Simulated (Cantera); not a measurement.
# CH3SiCl3 + HCl + H2 (silicon carbide growth)

A closed system holds: 1 mol CH3SiCl3, 1.4 mol HCl, 160 mol H2.

Method: chemical equilibrium by Gibbs-energy minimisation in Cantera with the NASA 1993 tables (ideal gas, pure condensed phases). Candidate condensed phases: C, C6H6, C7H8, C8H18, Si, SiC; 109 gas species. The feed counts by its element totals alone. The tables' values for SiCl3 are old estimates. Equilibrium is a limit: real reactors are often held back by kinetics, nucleation or transport.

Problem. Map the stable condensed phases over T = 1773, 1873, 1973, 2073, 2173, 2273, 2373, 2473, 2573 K and P in Pa = 100, 240, 560, 1300, 3200, 7500, 18000, 42000, 100000.

Solution. 
```
T in K \ P in Pa
            100    240    560   1300   3200   7500  18000  42000 100000
   2573       A      A      A      A      A      A      A      A      A
   2473       A      A      A      A      A      A      A      A      B
   2373       A      A      A      A      A      A      B      B      B
   2273       A      A      A      A      B      B      B      B      B
   2173       C      C      C      B      B      B      B      B      B
   2073       C      D      B      B      B      B      B      B      B
   1973       D      B      B      B      B      B      B      B      B
   1873       B      B      B      B      B      B      B      B      B
   1773       B      B      B      B      B      B      B      B      B
```
A: gas only; B: SiC; C: C; D: C + SiC.
